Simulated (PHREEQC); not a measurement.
PHREEQC input (ion-association model, wateq4f.dat):

```
SOLUTION 1
  temp 25
  units mmol/kgw
  pH 7 charge
  C(4) 2
  K 4
  S(6) 64
  Cu(2) 64
END
```

Output (species under 1e-08 mol/kgw left out):

```
Initial solution 1.

-----------------------------Solution composition------------------------------

	Elements           Molality       Moles

	C(4)              2.000e-03   2.000e-03
	Cu(2)             6.400e-02   6.400e-02
	K                 4.000e-03   4.000e-03
	S(6)              6.400e-02   6.400e-02

----------------------------Description of solution----------------------------

                                       pH  =   5.441      Charge balance
                                       pe  =   4.000
                        Activity of water  =   0.998
                 Ionic strength (mol/kgw)  =   1.424e-01
                       Mass of water (kg)  =   1.000e+00
                 Total alkalinity (eq/kg)  =   4.000e-03
                       Total CO2 (mol/kg)  =   2.000e-03
                       Temperature (°C)  =  25.00
                  Electrical balance (eq)  =   6.739e-12
 Percent error, 100*(Cat-|An|)/(Cat+|An|)  =   0.00
                               Iterations  =  14
                                  Total H  = 1.110163e+02
                                  Total O  = 5.577014e+01

----------------------------Distribution of species----------------------------

                                               Log       Log       Log    mole V
   Species          Molality    Activity  Molality  Activity     Gamma  cm³/mol

   H+              4.468e-06   3.623e-06    -5.350    -5.441    -0.091      0.00
   H2O             5.551e+01   9.982e-01     1.744    -0.001     0.000     18.07
C(4)          2.000e-03
   CO2             8.904e-04   9.201e-04    -3.050    -3.036     0.014     (0)
   CuHCO3+         8.733e-04   6.656e-04    -3.059    -3.177    -0.118     (0)
   HCO3-           1.470e-04   1.127e-04    -3.833    -3.948    -0.115     (0)
   CuCO3           8.933e-05   9.231e-05    -4.049    -4.035     0.014     (0)
Cu(2)         6.400e-02
   Cu+2            3.255e-02   1.178e-02    -1.487    -1.929    -0.441     (0)
   CuSO4           2.769e-02   2.861e-02    -1.558    -1.543     0.014     (0)
   Cu2(OH)2+2      1.366e-03   4.609e-04    -2.865    -3.336    -0.472     (0)
   CuHCO3+         8.733e-04   6.656e-04    -3.059    -3.177    -0.118     (0)
   CuCO3           8.933e-05   9.231e-05    -4.049    -4.035     0.014     (0)
   CuOH+           4.364e-05   3.245e-05    -4.360    -4.489    -0.129     (0)
   Cu(OH)2         1.808e-05   1.868e-05    -4.743    -4.729     0.014     (0)
K             4.000e-03
   K+              3.702e-03   2.731e-03    -2.432    -2.564    -0.132     (0)
   KSO4-           2.977e-04   2.283e-04    -3.526    -3.641    -0.115     (0)
S(6)          6.400e-02
   SO4-2           3.601e-02   1.190e-02    -1.444    -1.925    -0.481     (0)
   CuSO4           2.769e-02   2.861e-02    -1.558    -1.543     0.014     (0)
   KSO4-           2.977e-04   2.283e-04    -3.526    -3.641    -0.115     (0)
   HSO4-           5.570e-06   4.191e-06    -5.254    -5.378    -0.124     (0)

------------------------------Saturation indices-------------------------------

  Phase               SI** log IAP   log K(298 K,   1 atm)

  Antlerite         5.76     14.05    8.29  Cu3(OH)4SO4
  Azurite           4.33      8.08    3.75  Cu3(OH)2(CO3)2
  Brochantite       7.66     23.00   15.34  Cu4(OH)6SO4
  Chalcanthite     -1.22     -3.86   -2.64  CuSO4:5H2O
  CO2(g)           -1.57     -3.04   -1.47  CO2
  Cu(OH)2           0.31      8.95    8.64  Cu(OH)2
  CuCO3            -1.13    -10.76   -9.63  CuCO3
  CuOCuSO4         -6.43      5.10   11.53  CuO:CuSO4
  CuSO4            -6.86     -3.85    3.01  CuSO4
  H2(g)           -18.88    -22.03   -3.15  H2
  H2O(g)           -1.51     -0.00    1.51  H2O
  Langite           6.21     23.00   16.79  Cu4(OH)6SO4:H2O
  Malachite         3.37      8.52    5.15  Cu2(OH)2CO3
  O2(g)           -45.43    -48.32   -2.89  O2
  Tenorite          1.33      8.95    7.62  CuO

**For a gas, SI = log10(fugacity). Fugacity = pressure * phi / 1 atm.
  For ideal gases, phi = 1.
```

No solid was allowed to form. Saturation is exceeded, for instance for Brochantite, Antlerite; the values hold only as long as no solid forms. Rows of some solids may be left out of the saturation table. The pe isn't typed and stays at its default of 4, so the indices of metals, sulfur and redox gases mean little.
